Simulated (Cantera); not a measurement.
Input: 1 mol acetone, 0.3 mol O₂, 5.6 mol N₂, at 270 Torr.

Equilibrium computed with Cantera from the NASA thermochemical tables; the gas is ideal and each condensed phase is pure. Candidate condensed phases: C, C₆H₆, C₇H₈, C₈H₁₈, H₂O; 136 gas species. The feed counts by its element totals alone. Equilibrium is a limit: real reactors are often held back by kinetics, nucleation or transport. All values below are at 2200 K.

Base state: N₂ 0.541, H₂ 0.284, CO 0.156, HCN 0.0118, H 0.00500, HNC 0.000933, C₂H₂ (acetylene) 0.000727 (mole fractions); condensed: C(graphite).

### Question
What changes in the equilibrium state with this change: O₂ from 0.3 to 1.1 mol?

### Answer
```
species             before    after
----------------  --------  -------
N₂                   0.541    0.482
CO                   0.156    0.255
H₂                   0.284    0.241
H₂O                9.11e-7   0.0143
HCN                 0.0118  9.09e-7
C₂H₂ (acetylene)  0.000727    <1e-9
CO₂                9.52e-8  0.00286
OH                 2.24e-9  3.81e-5
C(graphite), mol      1.25        0
```
